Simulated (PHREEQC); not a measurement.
3.2 g of hydrous ferric oxide (600 m²/g; 0.2 weak and 0.005 strong sites per Fe, Dzombak-Morel constants, diffuse double layer) in 1 kg of water with 0.1 mol/kgw of an inert sodium salt and 6.7 mmol/kgw SrCl2 and 2.1 mmol/kgw CuCl2, at 25 °C; the pH is set by adding NaOH or the inert anion's acid. O2 is buffered at 0.21 atm. The system is closed to CO2. No solid was allowed to form.

Base run: PHREEQC, ion-association model, wateq4f.dat. Each further column changes one thing. The table gives Cu sorbed (%).

| pH | base | no electrostatic term (-no_edl) | background salt from 0.1 to 0.01 mol/kgw | oxide from 3.2 to 16 g/kgw |
|---|---|---|---|---|
| 4 | 10.3 | 10.8 | 11.2 | 40.2 |
| 4.5 | 33.3 | 38.2 | 34.6 | 78.5 |
| 5 | 74.0 | 82.4 | 73.0 | 96.3 |
| 6 | 99.0 | 99.8 | 98.8 | 99.9 |
| 6.5 | 99.8 | 100.0 | 99.8 | 100.0 |
| 7 | 99.9 | 100.0 | 99.9 | 100.0 |
| 7.5 | 100.0 | 100.0 | 99.9 | 100.0 |
| 8 | 99.9 | 100.0 | 99.9 | 100.0 |
| 9 | 99.6 | 99.7 | 99.5 | 100.0 |
| 9.5 | 97.9 | 98.2 | 97.2 | 100.0 |
| 10 | 87.4 | 86.8 | 83.9 | 100.0 |

In at least one series the solution becomes supersaturated in solids that the run did not let form, among them Tenorite, Atacamite. The database's constant for dissolved Cu(OH)2 is higher than later reviews accept.
